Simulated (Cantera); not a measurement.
Standard-state values (1 bar) from the NASA 1993 polynomials, evaluated with Cantera. Values are per mole of reaction as written; species without (g) are pure solids or liquids, kept so even where they would boil at 1 bar.

Question: Between 698 and 1898 K, where is each reaction favourable under standard conditions?
- 4 O(g) + 2 CrN = N2O(g) + Cr2O3

Answer: 
- 4 O(g) + 2 CrN = N2O(g) + Cr2O3: ΔG° is -1518 kJ at 698 K and -986 kJ at 1898 K; it stays negative (K > 1). ΔH° is -1832 kJ and ΔS° -446 J/K at 1898 K.
